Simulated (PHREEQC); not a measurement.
Part of a PHREEQC output (ion-association model, phreeqc.dat) (species under 1e-09 mol/kgw left out):

```
Initial solution 1.

-----------------------------Solution composition------------------------------

	Elements           Molality       Moles

	F                 1.580e-02   1.580e-02
	N(-3)             2.900e-03   2.900e-03
	S(6)              2.900e-03   2.900e-03

----------------------------Description of solution----------------------------

                                       pH  =   2.357      Charge balance
                                       pe  =   4.000
    Specific Conductance (µS/cm,  20°C)  = 1979
                        Density (g/cm³)  =   0.99858
                               Volume (L)  =   1.00207
                        Activity of water  =   1.000
                 Ionic strength (mol/kgw)  =   9.868e-03
                       Mass of water (kg)  =   1.000e+00
                 Total alkalinity (eq/kg)  =  -1.870e-02
                       Temperature (°C)  =  20.00
                  Electrical balance (eq)  =   7.786e-13
 Percent error, 100*(Cat-|An|)/(Cat+|An|)  =   0.00
                               Iterations  =   7
                                  Total H  = 1.110427e+02
                                  Total O  = 5.551782e+01

----------------------------Distribution of species----------------------------

                                               Log       Log       Log    mole V
   Species          Molality    Activity  Molality  Activity     Gamma  cm³/mol

   H+              4.808e-03   4.397e-03    -2.318    -2.357    -0.039      0.00
   H2O             5.551e+01   9.996e-01     1.744    -0.000     0.000     18.05
F             1.580e-02
   HF              1.314e-02   1.317e-02    -1.881    -1.880     0.001     12.26
   F-              2.423e-03   2.184e-03    -2.616    -2.661    -0.045     -1.32
   HF2-            1.172e-04   1.058e-04    -3.931    -3.975    -0.044     21.87
N(-3)         2.900e-03
   NH4+            2.846e-03   2.557e-03    -2.546    -2.592    -0.046     17.85
   NH4SO4-         5.419e-05   4.894e-05    -4.266    -4.310    -0.044     36.09
S(6)          2.900e-03
   SO4-2           2.214e-03   1.486e-03    -2.655    -2.828    -0.173     14.04
   HSO4-           6.319e-04   5.707e-04    -3.199    -3.244    -0.044     39.97
   NH4SO4-         5.419e-05   4.894e-05    -4.266    -4.310    -0.044     36.09

------------------------------Saturation indices-------------------------------

  Phase               SI** log IAP   log K(293 K,   1 atm)

  H2(g)           -12.75    -15.84   -3.09  H2
  H2O(g)           -1.63     -0.00    1.63  H2O
  NH3(g)          -11.54     -9.64    1.90  NH3
  O2(g)           -59.48    -62.34   -2.85  O2

**For a gas, SI = log10(fugacity). Fugacity = pressure * phi / 1 atm.
  For ideal gases, phi = 1.
```

### Question
What share of the S does its main species hold, and what mean charge does dissolved S carry?

### Answer
SO4-2 holds 76 % of the S; over all its species the charge per S is -1.76.

This is a speciation only: nothing precipitates in the calculation. Rows of some solids may be left out of the saturation table. The pe isn't typed and stays at its default of 4, so the indices of metals, sulfur and redox gases mean little.
